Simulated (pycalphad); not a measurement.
An equivalent pycalphad script:

```python
from pycalphad import Database, equilibrium, calculate, variables as v
import numpy as np
db = Database('COST507.tdb')
comps = ['MG', 'SI', 'CU', 'VA']
phases = ['BCC_A2', 'CU19SI6_ETA', 'CU33SI7_DELTA', 'CU4SI_EPSILON', 'CU56SI11_GAMMA', 'CUMG2', 'CUMGSI_SIGMA', 'CUMGSI_TAU', 'DIAMOND_A4', 'FCC_A1', 'HCP_A3', 'LAVES_C15', 'LIQUID', 'MG2SI']
eq = equilibrium(db, comps, phases, {v.X('SI'): 0.0502, v.X('CU'): 0.0026, v.T: np.arange(1650, 349, -50), v.P: 101325, v.N: 1}, output=['HM', 'SM'])
```

Computed with pycalphad from the COST 507 light-alloy database (1999), at 1 atm. No gas phase is included, though pure Mg would boil below 1377 °C. The data set is of 1999 and partly superseded. Amounts are mole fractions of atoms. Kinetics are ignored, which matters at the lower temperatures.

Results at three of the temperatures:

```
T = 1250.00 K, P = 101325 Pa, N = 1 mol of atoms
G = -69593 J/mol, H = 36340 J/mol, S = 84.75 J/(mol K)  (SER reference)
chemical potentials (J/mol): Mg -67738, Si -100324, Cu -151894
phase             fraction      x(Mg)      x(Si)      x(Cu)
LIQUID              1.0000     0.9472     0.0502     0.0026
```

```
T = 1100.00 K, P = 101325 Pa, N = 1 mol of atoms
G = -57199 J/mol, H = 31252 J/mol, S = 80.41 J/(mol K)  (SER reference)
chemical potentials (J/mol): Mg -55437, Si -86512, Cu -133362
phase             fraction      x(Mg)      x(Si)      x(Cu)
LIQUID              1.0000     0.9472     0.0502     0.0026
```

```
T = 350.00 K, P = 101325 Pa, N = 1 mol of atoms
G = -14503 J/mol, H = -2069 J/mol, S = 35.53 J/(mol K)  (SER reference)
chemical potentials (J/mol): Mg -11542, Si -69062, Cu -39675
phase             fraction      x(Mg)      x(Si)      x(Cu)
HCP_A3              0.8416     1.0000      1e-14   3.35e-08
MG2SI               0.1506     0.6667     0.3333       none
CUMG2               0.0078     0.6667       none     0.3333
```

Changes of the phase set, refined by bisection:

```json
[
 {"T (°C)": "784.8", "phases above": "LIQUID", "phases below": "LIQUID + MG2SI"},
 {"T (°C)": "636.5", "phases above": "LIQUID + MG2SI", "phases below": "HCP_A3 + LIQUID + MG2SI"},
 {"T (°C)": "478.4", "phases above": "HCP_A3 + LIQUID + MG2SI", "phases below": "CUMG2 + HCP_A3 + MG2SI"}
]
```

Database names, with the compositions (at.%) that they take in these runs: MG2SI: Mg 67 Si 33; CUMG2: Mg 67 Cu 33. HCP_A3 is hcp. An entry "none" or "no" means that the model of the phase leaves that element out.
